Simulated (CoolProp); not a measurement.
Model: reference Helmholtz-energy equation of state, Akasaka 2012, in CoolProp.

Q: For CF3OCH3 (HFE-143m), give the phase and the cp (kJ/(kg K)), speed of sound (m/s) at 260.2 K and 1100 kPa; 311.5 K and 75.8 kPa; 379.5 K and 39.3 kPa.

A: 
- 260.2 K and 1100 kPa: liquid; cp 1.36, speed of sound 671
- 311.5 K and 75.8 kPa: gas; cp 0.951, speed of sound 166
- 379.5 K and 39.3 kPa: gas; cp 1.06, speed of sound 184
